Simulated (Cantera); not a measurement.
Charge: 1 mol SiC, 0.045 mol CO2, 10 mol N2, at 1 atm.

These are equilibrium values from Cantera (NASA tables, ideal gas, pure condensed phases), not measurements of a reactor. Candidate condensed phases: C, Si, SiC, SiO2, Si2N2O, Si3N4; 34 gas species. Mutual solubility and eutectic melting of coexisting phases are not modelled. Rates play no part. All values below are at 1750 K.

Base state: N2 0.994, CO 0.00595, SiO 2.85e-5 (mole fractions); condensed: C(graphite) + SiC(s) + Si2N2O(s).

### Question
What changes in the equilibrium state with this change: pressure from 1 atm to 113 Torr?

### Answer
| species | before | after |
|---|---|---|
| N2 | 0.994 | 0.992 |
| CO | 0.00595 | 0.00732 |
| SiO | 2.85e-5 | 0.000390 |
| C(graphite), mol | 0.0457 | 0 |
| SiC(s), mol | 0.940 | 0.971 |
| Si2N2O(s), mol | 0.0300 | 0.0124 |
